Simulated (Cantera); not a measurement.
Cantera with NASA thermochemical tables; ideal gases at 1 bar, condensed phases pure. Values are per mole of reaction as written; species without (g) are pure solids or liquids, kept so even where they would boil at 1 bar.

a) Mg + Cl2(g) = MgCl2
b) 0.6667 Ti + Cl2(g) = 0.6667 TiCl3(g)
c) Sr + Cl2(g) = SrCl2
d) Pb + Cl2(g) = PbCl2(g)
e) 0.6667 Fe + Cl2(g) = 0.3333 Fe2Cl6(g)

Problem. Order these by ΔG° at 1150 K, most negative first.

Solution. c (-654 kJ), a (-466 kJ), b (-322 kJ), d (-198 kJ), e (-149 kJ)
